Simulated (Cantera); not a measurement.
Reactions in the system H-N-Nb-O

Standard-state values (1 bar) from the NASA 1993 polynomials, evaluated with Cantera. Values are per mole of reaction as written; species without (g) are pure solids or liquids, kept so even where they would boil at 1 bar. NbO: taken at fixed stoichiometry.

2 NH3(g) + 7 NbO → 3 H2O2(g) + N2O(g) + 7 Nb

```csv
T (K),ΔH° (kJ),ΔS° (J/K),ΔG° (kJ),log10 K
750,2690.1,446.9,2354.9,-164.00
850,2687.1,443.2,2310.4,-141.98
950,2683.9,439.7,2266.2,-124.60
1050,2680.5,436.2,2222.4,-110.56
1150,2676.7,432.8,2179.0,-98.97
1250,2672.7,429.5,2135.9,-89.25
1350,2668.4,426.2,2093.1,-80.99
1450,2664.0,423.0,2050.6,-73.87
1550,2659.4,419.9,2008.5,-67.68
1650,2654.6,416.9,1966.7,-62.26
1750,2649.6,414.0,1925.1,-57.46
```
